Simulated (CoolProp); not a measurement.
A single-stage vapour-compression cycle with the fluid: evaporating at 215.15 K (dew point), condensing at 269.15 K (bubble point), superheat 2 K, subcooling 2 K, compressor efficiency 0.65, no pressure losses. The same conditions are run with several fluids, on thermodynamics alone (safety and materials aside).

The numbers come from the reference Helmholtz-energy equation of state of each fluid (CHF3 (R23): Penoncello 2003; dimethyl ether: Wu 2011; R22: Kamei 1995; C2F6 (R116): Lemmon 2006; hydrogen sulfide: Lemmon 2006) in CoolProp.

```json
[
 {"fluid": "CHF3 (R23)", "cooling COP": "1.84", "pressure ratio": "6.56", "discharge temperature (K)": "340.5", "refrigerating effect (kJ/kg)": "145", "volumetric capacity (kJ/m³)": "2100"},
 {"fluid": "dimethyl ether", "cooling COP": "2.16", "pressure ratio": "12.6", "discharge temperature (K)": "349.0", "refrigerating effect (kJ/kg)": "388", "volumetric capacity (kJ/m³)": "184"},
 {"fluid": "R22", "cooling COP": "2.11", "pressure ratio": "10.4", "discharge temperature (K)": "360.8", "refrigerating effect (kJ/kg)": "188", "volumetric capacity (kJ/m³)": "385"},
 {"fluid": "C2F6 (R116)", "cooling COP": "1.52", "pressure ratio": "6.23", "discharge temperature (K)": "282.5", "refrigerating effect (kJ/kg)": "51.1", "volumetric capacity (kJ/m³)": "1140"},
 {"fluid": "hydrogen sulfide", "cooling COP": "2.04", "pressure ratio": "8.06", "discharge temperature (K)": "433.4", "refrigerating effect (kJ/kg)": "440", "volumetric capacity (kJ/m³)": "969"}
]
```
